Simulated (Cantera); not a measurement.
Mixture: CH3OH : O2 : N2 = 1 : 1.52 : 5.76 (molar parts), at 1.00 bar, adiabatic and at constant pressure. Ignition delay is the time to a rise of 400 K.

Detailed kinetics in Cantera: GRI-Mech 3.0 (53 species, 325 reactions). GRI-Mech 3.0 was tuned for natural gas; its chemistry of methanol as a main component is partial and can be far from experiment.

### Question
At T0 = 1675 K, what is the delay, and which 8 reactions control it most (d ln τ / d ln k, from doubling and halving each rate constant)?

### Answer
The delay is 56.3 µs.
| reaction | d ln τ / d ln k | faster rate |
|---|---|---|
| 2 OH (+M) <=> H2O2 (+M) | -0.23 | shortens it |
| CH3 + OH (+M) <=> CH3OH (+M) | -0.20 | shortens it |
| CH2O + HO2 <=> H2O2 + HCO | -0.20 | shortens it |
| CH2(S) + H2O (+M) <=> CH3OH (+M) | -0.17 | shortens it |
| CH3OH + OH <=> CH3O + H2O | -0.14 | shortens it |
| H + O2 <=> O + OH | -0.14 | shortens it |
| H2O2 + OH <=> H2O + HO2 | 0.11 | lengthens it |
| HO2 + OH <=> H2O + O2 | 0.08 | lengthens it |
